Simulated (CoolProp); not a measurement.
A single-stage vapour-compression cycle with R1234yf: evaporating at 203.15 K (dew point), condensing at 271.15 K (bubble point), superheat 2 K, subcooling 2 K, compressor efficiency 0.7, no pressure losses. Each further row changes one setting.

The numbers come from the reference Helmholtz-energy equation of state, Lemmon 2022 in CoolProp.

```csv
case,cooling COP,pressure ratio,discharge temperature (K),refrigerating effect (kJ/kg),volumetric capacity (kJ/m³)
as stated,1.53,26.5,309.4,123,92.2
evaporating temperature 208.15 K,1.74,19.1,304.7,126,129
condensing temperature 266.15 K,1.71,22.2,303.5,129,97.0
subcooling 7 K,1.61,26.5,309.4,129,97.0
superheat 12 K,1.55,26.5,320.9,130,92.9
compressor efficiency 0.6,1.31,26.5,323.3,123,92.2
```
